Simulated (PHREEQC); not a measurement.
Part of a PHREEQC output (ion-association model, phreeqc.dat) (species under 1e-09 mol/kgw left out):

```
Initial solution 1.

-----------------------------Solution composition------------------------------

	Elements           Molality       Moles

	B                 3.240e-03   3.240e-03
	Cl                2.500e-01   2.500e-01
	Na                2.516e-01   2.516e-01

----------------------------Description of solution----------------------------

                                       pH  =   9.117      Charge balance
                                       pe  =   4.000
    Specific Conductance (µS/cm,  20°C)  = 21718
                        Density (g/cm³)  =   1.00863
                               Volume (L)  =   1.00616
                        Activity of water  =   0.991
                 Ionic strength (mol/kgw)  =   2.516e-01
                       Mass of water (kg)  =   1.000e+00
                 Total alkalinity (eq/kg)  =   1.620e-03
                       Temperature (°C)  =  20.00
                  Electrical balance (eq)  =  -7.549e-17
 Percent error, 100*(Cat-|An|)/(Cat+|An|)  =  -0.00
                               Iterations  =   7
                                  Total H  = 1.110206e+02
                                  Total O  = 5.551595e+01

----------------------------Distribution of species----------------------------

                                               Log       Log       Log    mole V
   Species          Molality    Activity  Molality  Activity     Gamma  cm³/mol

   OH-             1.289e-05   8.895e-06    -4.890    -5.051    -0.161     -3.63
   H2O             5.551e+01   9.914e-01     1.744    -0.004     0.000     18.05
B             3.240e-03
   H3BO3           1.633e-03   1.730e-03    -2.787    -2.762     0.025     38.83
   H2BO3-          1.607e-03   1.189e-03    -2.794    -2.925    -0.131     (0)
Cl            2.500e-01
   Cl-             2.500e-01   1.751e-01    -0.602    -0.757    -0.155     18.33
Na            2.516e-01
   Na+             2.516e-01   1.860e-01    -0.599    -0.730    -0.131     -1.13

------------------------------Saturation indices-------------------------------

  Phase               SI** log IAP   log K(293 K,   1 atm)

  H2(g)           -26.27    -29.36   -3.09  H2
  H2O(g)           -1.64     -0.00    1.63  H2O
  Halite           -3.05     -1.49    1.57  NaCl
  O2(g)           -32.45    -35.30   -2.85  O2

**For a gas, SI = log10(fugacity). Fugacity = pressure * phi / 1 atm.
  For ideal gases, phi = 1.
```

Question: What share of the B does its main species hold, and what mean charge does dissolved B carry?

Answer: H3BO3 holds 50 % of the B; over all its species the charge per B is -0.50.

This is a speciation only: nothing precipitates in the calculation. Species that the database lacks are ignored. Rows of some solids may be left out of the saturation table. The pe isn't typed and stays at its default of 4, so the indices of metals, sulfur and redox gases mean little.
